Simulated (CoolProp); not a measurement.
The fluid at 293.15 K and 0.008 MPa is compressed adiabatically to 0.0491 MPa with isentropic efficiency 0.8. The same conditions are run with several fluids, on thermodynamics alone (safety and materials aside).

Model: reference Helmholtz-energy equation of state of each fluid (R123: Younglove 1994; n-perfluorohexane: Gao 2022; n-hexane: Thol 2019; R1234yf: Lemmon 2022; R245ca: Zhou 2016), in CoolProp.

```tsv
fluid	work (kJ/kg)	final temperature (K)	final density (kg/m³)
R123	38.6	349.3	2.62
n-perfluorohexane	…	…	…
n-hexane	…	…	1.57
R1234yf	52.0	349.3	1.94
R245ca	43.6	340.7	2.35
```

**Question.** Fill in the missing entries.

**Answer.** 
- n-perfluorohexane, work (kJ/kg): 16.5
- n-perfluorohexane, final temperature (K): 314.2
- n-perfluorohexane, final density (kg/m³): 6.58
- n-hexane, work (kJ/kg): 66.7
- n-hexane, final temperature (K): 333.1
